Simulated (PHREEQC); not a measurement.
A solution holds 0.0012 mol/kgw NaOH and 0.0059 mol/kgw NaAsO2, at 20 °C. Closed to the air; pH follows from the charge balance.

Model: ion-association model, wateq4f.dat, run in PHREEQC.

The pH is 11.23 and the ionic strength comes out as 0.00710 mol/kgw. The total alkalinity is 7.10 meq/kg.

| species | molality | activity | log γ |
|---|---|---|---|
| Na+ | 0.00710 | 0.00651 | -0.038 |
| H2AsO3- | 0.00584 | 0.00535 | -0.038 |
| OH- | 0.00125 | 0.00114 | -0.039 |
| H3AsO3 | 5.41e-5 | 5.42e-5 | 0.001 |
| HAsO3-2 | 2.06e-6 | 1.45e-6 | -0.153 |

This is a speciation only: nothing precipitates in the calculation.
